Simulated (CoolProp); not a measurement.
A single-stage vapour-compression cycle with the fluid: evaporating at 212.15 K (dew point), condensing at 240.15 K (bubble point), superheat 0 K, subcooling 0 K, compressor efficiency 0.65, no pressure losses. The same conditions are run with several fluids, on thermodynamics alone (safety and materials aside).

Values from CoolProp's reference Helmholtz-energy equation of state of each fluid (dimethyl ether: Wu 2011; nitrous oxide: Lemmon 2006; R143a: Lemmon and Jacobsen 2000; CH2F2 (R32): Tillner-Roth 1997; hydrogen chloride: Thol 2018; CHF3 (R23): Penoncello 2003).

| fluid | cooling COP | pressure ratio | discharge temperature (K) | refrigerating effect (kJ/kg) | volumetric capacity (kJ/m³) |
|---|---|---|---|---|---|
| dimethyl ether | 4.48 | 4.58 | 289.1 | 443 | 178 |
| nitrous oxide | 4.21 | 2.90 | 298.4 | 290 | 3200 |
| R143a | ___ | 3.78 | 270.1 | 199 | 491 |
| CH2F2 (R32) | 4.33 | 3.93 | 314.6 | 347 | ___ |
| hydrogen chloride | 4.23 | 2.92 | 320.3 | 367 | 2720 |
| CHF3 (R23) | ___ | 3.05 | 281.4 | 183 | 2370 |

Task: Complete the blanks.

Result: 
- R143a, cooling COP: 4.42
- CH2F2 (R32), volumetric capacity (kJ/m³): 648
- CHF3 (R23), cooling COP: 4.22
